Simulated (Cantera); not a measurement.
# Premixed flame

A freely propagating, adiabatic, planar premixed flame of C2H6 : O2 : N2 = 1 : 2.33 : 8.77 (molar parts), equivalence ratio 1.5, unburnt at 623 K and 0.118 atm; mixture-averaged transport, grid criteria slope 0.08 and curve 0.16, no radiation.

Model: GRI-Mech 3.0 (53 species, 325 reactions), integrated in Cantera. Burning velocities carry a grid error of a few per cent, more on coarse grids.

```tsv
z (mm)	T (K)	u (m/s)	x C2H6	x O2	x CH3	x CH2O	x H2	x C2H2
-7.79	623	1.24	0.0824	0.192	<1e-8	2.59e-7	0.00361	8.74e-8
-5.19	625	1.26	0.0819	0.190	2.79e-8	5.17e-6	0.00967	1.71e-6
-3.89	636	1.29	0.0811	0.188	2.22e-7	3.66e-5	0.0169	1.20e-5
-2.60	710	1.46	0.0773	0.179	9.40e-6	0.000387	0.0306	0.000129
-1.30	1112	2.39	0.0502	0.134	0.00130	0.00253	0.0521	0.00137
-0.649	1475	3.29	0.0187	0.0896	0.00569	0.00229	0.0629	0.00348
0	1799	4.11	0.00129	0.0445	0.00525	0.000778	0.0677	0.00568
0.649	1980	4.56	1.21e-5	0.0178	0.00171	0.000199	0.0662	0.00366
1.30	2052	4.72	9.67e-8	0.00665	0.000487	5.50e-5	0.0647	0.00144
2.60	2087	4.79	<1e-8	0.00118	4.18e-5	4.97e-6	0.0651	0.000193
5.19	2095	4.80	<1e-8	0.000381	8.41e-7	1.07e-7	0.0669	5.31e-6
10.4	2099	4.81	<1e-8	0.000336	<1e-8	<1e-8	0.0675	1.79e-8
20.8	2105	4.82	<1e-8	0.000304	<1e-8	<1e-8	0.0677	<1e-8
```
x: mole fraction of selected species; z is measured from the peak of heat release.

| Item | Result |
|---|---|
| laminar burning velocity | 124 cm/s |
| thermal thickness | 2.60 mm |
| peak x(CH3) | 0.00676 |
| peak x(CH2O) | 0.00274 |
| peak x(H2) | 0.0681 |
| peak x(C2H2) | 0.00568 |
